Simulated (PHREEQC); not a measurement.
PHREEQC input (ion-association model, phreeqc.dat):

```
SOLUTION 1
  temp 25
  units mmol/kgw
  pH 7 charge
  F 34
  Na 12
  Cl 0.13
END
```

Output (species under 1e-08 mol/kgw left out):

```
Initial solution 1.

-----------------------------Solution composition------------------------------

	Elements           Molality       Moles

	Cl                1.300e-04   1.300e-04
	F                 3.400e-02   3.400e-02
	Na                1.200e-02   1.200e-02

----------------------------Description of solution----------------------------

                                       pH  =   2.912      Charge balance
                                       pe  =   4.000
    Specific Conductance (µS/cm,  25°C)  = 1614
                        Density (g/cm³)  =   0.99775
                               Volume (L)  =   1.00321
                        Activity of water  =   0.999
                 Ionic strength (mol/kgw)  =   1.329e-02
                       Mass of water (kg)  =   1.000e+00
                 Total alkalinity (eq/kg)  =  -2.213e-02
                       Temperature (°C)  =  25.00
                  Electrical balance (eq)  =   2.736e-12
 Percent error, 100*(Cat-|An|)/(Cat+|An|)  =   0.00
                               Iterations  =   7
                                  Total H  = 1.110346e+02
                                  Total O  = 5.550622e+01

----------------------------Distribution of species----------------------------

                                               Log       Log       Log    mole V
   Species          Molality    Activity  Molality  Activity     Gamma  cm³/mol

   H+              1.353e-03   1.223e-03    -2.869    -2.912    -0.044      0.00
   H2O             5.551e+01   9.992e-01     1.744    -0.000     0.000     18.07
Cl            1.300e-04
   Cl-             1.300e-04   1.155e-04    -3.886    -3.938    -0.051     18.15
F             3.400e-02
   HF              1.985e-02   1.991e-02    -1.702    -1.701     0.001     12.50
   F-              1.223e-02   1.085e-02    -1.913    -1.965    -0.052     -1.24
   HF2-            9.312e-04   8.286e-04    -3.031    -3.082    -0.051     22.14
   NaF             6.622e-05   6.642e-05    -4.179    -4.178     0.001      7.26
Na            1.200e-02
   Na+             1.193e-02   1.064e-02    -1.923    -1.973    -0.050     -1.36
   NaF             6.622e-05   6.642e-05    -4.179    -4.178     0.001      7.26

------------------------------Saturation indices-------------------------------

  Phase               SI** log IAP   log K(298 K,   1 atm)

  H2(g)           -13.87    -16.97   -3.10  H2
  H2O(g)           -1.50     -0.00    1.50  H2O
  Halite           -7.48     -5.91    1.57  NaCl
  O2(g)           -55.54    -58.43   -2.89  O2

**For a gas, SI = log10(fugacity). Fugacity = pressure * phi / 1 atm.
  For ideal gases, phi = 1.
```

Precipitation was switched off in this run. Complexes and solids missing from the database can't appear. Rows of some solids may be left out of the saturation table. The pe isn't typed and stays at its default of 4, so the indices of metals, sulfur and redox gases mean little. The printed conductance leaves out ions that have no diffusion coefficient in the database.
